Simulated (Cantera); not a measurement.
**Dilute partial oxidation**

An isothermal, constant-pressure homogeneous reactor starts with C2H4 : O2 : N2 = 0.029 : 0.021 : 1 (molar parts), equivalence ratio 4.1, at 1400 K and 1.00 bar.

Cantera simulation using GRI-Mech 3.0 (53 species, 325 reactions); the numbers are that mechanism's predictions, not measurements. GRI-Mech 3.0 was tuned for natural gas; its chemistry of ethylene as a main component is partial and can be far from experiment. GRI-Mech 3.0 stops at C3 and has no aromatics, soot or wall deposition, so with more carbon than oxygen in the feed, carbon stays in small species such as C2H2 where larger ones or solid carbon would form. The temperature is held fixed by assumption; the heat of reaction is taken as removed at once.

| t (s) | x C2H4 | x O2 | x CO2 | x H2 | x O |
|---|---|---|---|---|---|
| 7.00e-5 | 0.0276 | 0.0200 | 4.15e-10 | 6.65e-6 | 1.11e-7 |
| 0.000146 | 0.0203 | 0.0146 | 0.000184 | 0.00505 | 2.53e-5 |
| 0.000305 | 0.0115 | 0.00666 | 0.000725 | 0.0132 | 3.31e-6 |
| 0.000637 | 0.00807 | 0.00384 | 0.000965 | 0.0165 | 9.21e-7 |
| 0.00133 | 0.00562 | 0.00225 | 0.00111 | 0.0189 | 2.87e-7 |
| 0.00277 | 0.00368 | 0.00132 | 0.00120 | 0.0207 | 8.74e-8 |
| 0.00579 | 0.00223 | 0.000783 | 0.00127 | 0.0221 | 2.67e-8 |
| 0.0121 | 0.00125 | 0.000463 | 0.00132 | 0.0230 | 8.42e-9 |
| 0.0252 | 0.000680 | 0.000264 | 0.00138 | 0.0236 | 2.69e-9 |
| 0.0527 | 0.000396 | 0.000140 | 0.00143 | 0.0238 | 8.28e-10 |
| 0.110 | 0.000284 | 6.55e-5 | 0.00150 | 0.0240 | 2.31e-10 |
| 0.230 | 0.000248 | 2.53e-5 | 0.00157 | 0.0241 | 5.67e-11 |
| 0.479 | 0.000240 | 6.59e-6 | 0.00167 | 0.0242 | 1.10e-11 |
| 1.00 | 0.000240 | 6.56e-7 | 0.00182 | 0.0244 | 1.00e-12 |
x: mole fraction; the columns are a selection and need not sum to one.

Equilibrium at this temperature and pressure: C2H4 2.95e-5, O2 <1e-12, CO2 2.91e-8, H2 0.0444, O <1e-12 (gas phase only).
